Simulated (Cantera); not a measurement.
Cantera with NASA thermochemical tables; ideal gases at 1 bar, condensed phases pure. Values are per mole of reaction as written; species without (g) are pure solids or liquids, kept so even where they would boil at 1 bar.

Question: Between 300 and 750 K, where is each reaction favourable under standard conditions?
- N2(g) + 2 NH3(g) + 2 Cr2O3 → 4 CrN + 3 H2O2(g)

Answer: 
- N2(g) + 2 NH3(g) + 2 Cr2O3 → 4 CrN + 3 H2O2(g): ΔG° is 1449 kJ at 300 K and 1398 kJ at 750 K; it stays positive (K < 1). ΔH° is 1484 kJ and ΔS° 115 J/K at 750 K.
